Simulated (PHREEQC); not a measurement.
PHREEQC input (ion-association model, phreeqc.dat):

```
SOLUTION 1
  temp 25
  pressure 10
  units mol/kgw
  pH 7 charge
  Cl 0.1627
  Ca 0.00035
  Cu(2) 0.056
END
```

Output:

```
Initial solution 1.

-----------------------------Solution composition------------------------------

	Elements           Molality       Moles

	Ca                3.500e-04   3.500e-04
	Cl                1.627e-01   1.627e-01
	Cu(2)             5.600e-02   5.600e-02

----------------------------Description of solution----------------------------

                                       pH  =   1.400      Charge balance
                                       pe  =   4.000
    Specific Conductance (µS/cm,  25°C)  = 26458
                        Density (g/cm³)  =   1.00519
                               Volume (L)  =   1.00418
                        Activity of water  =   0.996
                 Ionic strength (mol/kgw)  =   2.050e-01
                       Mass of water (kg)  =   1.000e+00
                 Total alkalinity (eq/kg)  =  -5.000e-02
                       Temperature (°C)  =  25.00
                           Pressure (atm)  = 10.00
                  Electrical balance (eq)  =   2.832e-10
 Percent error, 100*(Cat-|An|)/(Cat+|An|)  =   0.00
                               Iterations  =   9
                                  Total H  = 1.110624e+02
                                  Total O  = 5.550622e+01

----------------------------Distribution of species----------------------------

                                               Log       Log       Log    mole V
   Species          Molality    Activity  Molality  Activity     Gamma  cm³/mol

   H+              5.000e-02   3.984e-02    -1.301    -1.400    -0.099      0.00
   OH-             3.616e-13   2.550e-13   -12.442   -12.594    -0.152     -3.45
   H2O             5.551e+01   9.955e-01     1.744    -0.002     0.000     18.06
Ca            3.500e-04
   Ca+2            3.500e-04   1.118e-04    -3.456    -3.952    -0.496    -17.14
   CaOH+           6.221e-16   4.638e-16   -15.206   -15.334    -0.128     (0)
Cl            1.627e-01
   Cl-             1.555e-01   1.110e-01    -0.808    -0.955    -0.146     18.47
   CuCl+           6.636e-03   4.756e-03    -2.178    -2.323    -0.145      1.15
   CuCl2           2.693e-04   2.823e-04    -3.570    -3.549     0.020     31.02
   CuCl3-          1.581e-07   1.133e-07    -6.801    -6.946    -0.145     (0)
   CuCl4-2         2.147e-10   6.345e-11    -9.668   -10.198    -0.529     (0)
Cu(2)         5.600e-02
   Cu+2            4.909e-02   1.596e-02    -1.309    -1.797    -0.488    -25.66
   CuCl+           6.636e-03   4.756e-03    -2.178    -2.323    -0.145      1.15
   CuCl2           2.693e-04   2.823e-04    -3.570    -3.549     0.020     31.02
   CuCl3-          1.581e-07   1.133e-07    -6.801    -6.946    -0.145     (0)
   CuOH+           5.552e-09   3.979e-09    -8.256    -8.400    -0.145     (0)
   CuCl4-2         2.147e-10   6.345e-11    -9.668   -10.198    -0.529     (0)
   Cu2(OH)2+2      2.242e-11   6.926e-12   -10.649   -11.159    -0.510     (0)
   Cu(OH)2         1.995e-13   2.091e-13   -12.700   -12.680     0.020     (0)
   Cu(OH)3-        4.252e-25   3.170e-25   -24.371   -24.499    -0.128     (0)
   Cu(OH)4-2       5.151e-36   1.591e-36   -35.288   -35.798    -0.510     (0)
H(0)          2.121e-14
   H2              1.060e-14   1.112e-14   -13.975   -13.954     0.020     28.60
O(0)          0.000e+00
   O2              0.000e+00   0.000e+00   -64.505   -64.484     0.020     30.39

------------------------------Saturation indices-------------------------------

  Phase               SI** log IAP   log K(298 K,  10 atm)

  H2(g)           -10.85    -13.95   -3.11  H2
  H2O(g)           -1.50     -0.00    1.50  H2O
  O2(g)           -61.59    -64.48   -2.90  O2

**For a gas, SI = log10(fugacity). Fugacity = pressure * phi / 1 atm.
  For ideal gases, phi = 1.
```

Precipitation was switched off in this run. Complexes and solids missing from the database can't appear. Rows of some solids may be left out of the saturation table. The pe isn't typed and stays at its default of 4, so the indices of metals, sulfur and redox gases mean little. The printed conductance leaves out ions that have no diffusion coefficient in the database.
